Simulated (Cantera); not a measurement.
A perfectly stirred reactor is fed with C2H4 : O2 : N2 = 1 : 2 : 7.52 (molar parts), at 36000 Pa; it is adiabatic with a 325 K inlet, and is followed from long to short residence time, starting on the burning branch (τ in s: 0.18, 0.078, 0.033, 0.014, 0.006, 0.0025, 0.0011, 0.00046, 0.0002, 8.3e-05, 3.5e-05, 1.5e-05, 6.3e-06).

Detailed kinetics in Cantera: GRI-Mech 3.0 (53 species, 325 reactions). GRI-Mech 3.0 was tuned for natural gas; its chemistry of ethylene as a main component is partial and can be far from experiment.

x: mole fraction; the columns are a selection and need not sum to one.

| τ (s) | T (K) | x C2H4 | x O2 | x HO2 | x OH | x NO2 | x CO | x H2O |
|---|---|---|---|---|---|---|---|---|
| 0.18 | 2176 | 2.04e-6 | 0.000132 | 2.45e-8 | 0.00153 | 2.41e-9 | 0.120 | 0.118 |
| 0.078 | 2163 | 3.80e-6 | 0.000219 | 3.82e-8 | 0.00191 | 2.59e-9 | 0.120 | 0.117 |
| 0.033 | 2147 | 7.34e-6 | 0.000362 | 5.86e-8 | 0.00234 | 2.65e-9 | 0.119 | 0.116 |
| 0.014 | 2130 | 1.47e-5 | 0.000580 | 8.72e-8 | 0.00276 | 2.62e-9 | 0.119 | 0.115 |
| 0.0060 | 2113 | 3.06e-5 | 0.000918 | 1.30e-7 | 0.00309 | 2.53e-9 | 0.119 | 0.114 |
| 0.0025 | 2096 | … | … | … | 0.00332 | 2.39e-9 | 0.118 | 0.113 |
| 0.0011 | 2076 | 0.000155 | 0.00273 | 4.13e-7 | 0.00344 | 2.22e-9 | 0.118 | 0.113 |
| 0.00046 | 2038 | 0.000394 | 0.00555 | 1.14e-6 | 0.00347 | 1.97e-9 | 0.119 | 0.113 |
| 0.00020 | 1956 | 0.00112 | 0.0125 | 4.80e-6 | 0.00321 | 1.83e-9 | 0.120 | 0.111 |
| 8.3e-5 | 325 | 0.0951 | 0.190 | <1e-12 | <1e-12 | <1e-12 | <1e-12 | <1e-12 |
| 3.5e-5 | 325 | 0.0951 | 0.190 | <1e-12 | <1e-12 | <1e-12 | <1e-12 | <1e-12 |
| 1.5e-5 | 325 | 0.0951 | 0.190 | <1e-12 | <1e-12 | <1e-12 | <1e-12 | <1e-12 |
| 6.3e-6 | 325 | 0.0951 | 0.190 | <1e-12 | <1e-12 | <1e-12 | <1e-12 | <1e-12 |

Problem. Some entries are withheld; supply them.

Solution. 
- 0.0025, x C2H4: 6.90e-5
- 0.0025, x O2: 0.00154
- 0.0025, x HO2: 2.14e-7
